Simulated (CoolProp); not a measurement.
The fluid at 298.15 K and 1.12 MPa is compressed adiabatically to 2.57 MPa with isentropic efficiency 1. The same conditions are run with several fluids, on thermodynamics alone (safety and materials aside).

The numbers come from the reference Helmholtz-energy equation of state of each fluid (sulfur hexafluoride: Guder 2009; normal hydrogen: Leachman 2009; methane: Setzmann 1991; nitrogen: Span 2000; R1123: Akasaka 2020) in CoolProp.

**Question.** Rank sulfur hexafluoride, normal hydrogen, methane, nitrogen, R1123 by work (kJ/kg), highest first.

**Answer.** normal hydrogen (1160), methane (139), nitrogen (83.2), R1123 (22.0), sulfur hexafluoride (12.0)

| fluid | final temperature (K) | final phase | final density (kg/m³) |
|---|---|---|---|
| sulfur hexafluoride | 328.1 | gas | 184 |
| normal hydrogen | 378.3 | supercritical | 1.63 |
| methane | 361.2 | gas | 14.0 |
| nitrogen | 378.6 | gas | 22.7 |
| R1123 | 337.2 | gas | 96.0 |
